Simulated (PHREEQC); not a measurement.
PHREEQC input (ion-association model, phreeqc.dat):

```
SOLUTION 1
  temp 25
  units mol/kgw
  pH 7 charge
  Cl 0.65
  Cu(2) 0.02
  B 0.0035
END
```

Output (species under 1e-12 mol/kgw left out):

```
Initial solution 1.

-----------------------------Solution composition------------------------------

	Elements           Molality       Moles

	B                 3.500e-03   3.500e-03
	Cl                6.500e-01   6.500e-01
	Cu(2)             2.000e-02   2.000e-02

----------------------------Description of solution----------------------------

                                       pH  =   0.336      Charge balance
                                       pe  =   4.000
    Specific Conductance (µS/cm,  25°C)  = 179617
                        Density (g/cm³)  =   1.01013
                               Volume (L)  =   1.01486
                        Activity of water  =   0.978
                 Ionic strength (mol/kgw)  =   6.570e-01
                       Mass of water (kg)  =   1.000e+00
                 Total alkalinity (eq/kg)  =  -6.100e-01
                       Temperature (°C)  =  25.00
                  Electrical balance (eq)  =   1.637e-13
 Percent error, 100*(Cat-|An|)/(Cat+|An|)  =   0.00
                               Iterations  =  11
                                  Total H  = 1.116329e+02
                                  Total O  = 5.551672e+01

----------------------------Distribution of species----------------------------

                                               Log       Log       Log    mole V
   Species          Molality    Activity  Molality  Activity     Gamma  cm³/mol

   H+              6.100e-01   4.609e-01    -0.215    -0.336    -0.122      0.00
   H2O             5.551e+01   9.783e-01     1.744    -0.010     0.000     18.07
B             3.500e-03
   H3BO3           3.500e-03   4.072e-03    -2.456    -2.390     0.066     39.23
   H2BO3-          6.823e-12   5.083e-12   -11.166   -11.294    -0.128     (0)
Cl            6.500e-01
   Cl-             6.432e-01   4.067e-01    -0.192    -0.391    -0.199     18.78
   CuCl+           5.534e-03   3.490e-03    -2.257    -2.457    -0.200      1.87
   CuCl2           6.552e-04   7.623e-04    -3.184    -3.118     0.066     31.02
   CuCl3-          1.744e-06   1.100e-06    -5.758    -5.959    -0.200     (0)
   CuCl4-2         1.148e-08   2.242e-09    -7.940    -8.649    -0.709     (0)
Cu(2)         2.000e-02
   Cu+2            1.381e-02   3.188e-03    -1.860    -2.496    -0.637    -25.32
   CuCl+           5.534e-03   3.490e-03    -2.257    -2.457    -0.200      1.87
   CuCl2           6.552e-04   7.623e-04    -3.184    -3.118     0.066     31.02
   CuCl3-          1.744e-06   1.100e-06    -5.758    -5.959    -0.200     (0)
   CuCl4-2         1.148e-08   2.242e-09    -7.940    -8.649    -0.709     (0)
   CuOH+           1.073e-10   6.768e-11    -9.969   -10.170    -0.200     (0)
H(0)          2.586e-12
   H2              1.293e-12   1.504e-12   -11.888   -11.823     0.066     28.61

------------------------------Saturation indices-------------------------------

  Phase               SI** log IAP   log K(298 K,   1 atm)

  H2(g)            -8.72    -11.82   -3.10  H2
  H2O(g)           -1.51     -0.01    1.50  H2O
  O2(g)           -65.86    -68.75   -2.89  O2

**For a gas, SI = log10(fugacity). Fugacity = pressure * phi / 1 atm.
  For ideal gases, phi = 1.
```

This is a speciation only: nothing precipitates in the calculation. Complexes and solids missing from the database can't appear. Rows of some solids may be left out of the saturation table. The pe isn't typed and stays at its default of 4, so the indices of metals, sulfur and redox gases mean little.
